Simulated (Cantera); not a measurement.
# Dilute partial oxidation

A perfectly stirred reactor is fed with 1.27 % C2H4, 0.881 % O2, 97.8 % N2, equivalence ratio 4.3, at 100000 Pa; it is held at 1425 K, and followed from long to short residence time.

Computed with Cantera and GRI-Mech 3.0 (53 species, 325 reactions). GRI-Mech 3.0 was tuned for natural gas; its chemistry of ethylene as a main component is partial and can be far from experiment. GRI-Mech 3.0 stops at C3 and has no aromatics, soot or wall deposition, so with more carbon than oxygen in the feed, carbon stays in small species such as C2H2 where larger ones or solid carbon would form.

```json
[
 {"τ (s)": "11", "x C2H4": "8.70e-5", "x O2": "6.37e-5", "x CH4": "0.00109", "x N2O": "8.47e-11", "x C2H2": "0.00681"},
 {"τ (s)": "2.5", "x C2H4": "0.000141", "x O2": "0.000137", "x CH4": "0.000938", "x N2O": "1.97e-10", "x C2H2": "0.00706"},
 {"τ (s)": "0.54", "x C2H4": "0.000254", "x O2": "0.000277", "x CH4": "0.000806", "x N2O": "3.81e-10", "x C2H2": "0.00713"},
 {"τ (s)": "0.12", "x C2H4": "0.000480", "x O2": "0.000525", "x CH4": "0.000721", "x N2O": "6.53e-10", "x C2H2": "0.00702"},
 {"τ (s)": "0.027", "x C2H4": "0.000944", "x O2": "0.000962", "x CH4": "0.000685", "x N2O": "1.09e-9", "x C2H2": "0.00665"},
 {"τ (s)": "0.0059", "x C2H4": "0.00196", "x O2": "0.00174", "x CH4": "0.000668", "x N2O": "1.71e-9", "x C2H2": "0.00584"},
 {"τ (s)": "0.0013", "x C2H4": "0.00393", "x O2": "0.00306", "x CH4": "0.000589", "x N2O": "2.16e-9", "x C2H2": "0.00442"}
]
```
x: mole fraction; the columns are a selection and need not sum to one.
